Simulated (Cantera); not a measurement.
# Reactions in the system Cs-H-O

Source: NASA polynomial tables (part measured, part estimated), evaluated in Cantera. Values are per mole of reaction as written; species without (g) are pure solids or liquids, kept so even where they would boil at 1 bar.

CsOH → OH(g) + Cs

```json
[
 {"T (K)": "300", "ΔH° (kJ)": "456.1", "ΔS° (J/K)": "170.2", "ΔG° (kJ)": "405.0", "log10 K": "-70.52", "condensed phases": "CsOH(s), Cs(s)"},
 {"T (K)": "700", "ΔH° (kJ)": "439.0", "ΔS° (J/K)": "139.7", "ΔG° (kJ)": "341.2", "log10 K": "-25.46", "condensed phases": "CsOH(l), Cs(l)"},
 {"T (K)": "750", "ΔH° (kJ)": "437.8", "ΔS° (J/K)": "138.2", "ΔG° (kJ)": "334.2", "log10 K": "-23.28", "condensed phases": "CsOH(l), Cs(l)"},
 {"T (K)": "800", "ΔH° (kJ)": "436.7", "ΔS° (J/K)": "136.7", "ΔG° (kJ)": "327.4", "log10 K": "-21.37", "condensed phases": "CsOH(l), Cs(l)"},
 {"T (K)": "850", "ΔH° (kJ)": "435.6", "ΔS° (J/K)": "135.3", "ΔG° (kJ)": "320.6", "log10 K": "-19.70", "condensed phases": "CsOH(l), Cs(l)"},
 {"T (K)": "900", "ΔH° (kJ)": "434.5", "ΔS° (J/K)": "134.1", "ΔG° (kJ)": "313.8", "log10 K": "-18.21", "condensed phases": "CsOH(l), Cs(l)"},
 {"T (K)": "950", "ΔH° (kJ)": "433.4", "ΔS° (J/K)": "132.9", "ΔG° (kJ)": "307.1", "log10 K": "-16.89", "condensed phases": "CsOH(l), Cs(l)"},
 {"T (K)": "1000", "ΔH° (kJ)": "432.3", "ΔS° (J/K)": "131.8", "ΔG° (kJ)": "300.5", "log10 K": "-15.70", "condensed phases": "CsOH(l), Cs(l)"},
 {"T (K)": "1050", "ΔH° (kJ)": "431.3", "ΔS° (J/K)": "130.8", "ΔG° (kJ)": "294.0", "log10 K": "-14.62", "condensed phases": "CsOH(l), Cs(l)"},
 {"T (K)": "1100", "ΔH° (kJ)": "430.3", "ΔS° (J/K)": "129.9", "ΔG° (kJ)": "287.4", "log10 K": "-13.65", "condensed phases": "CsOH(l), Cs(l)"}
]
```
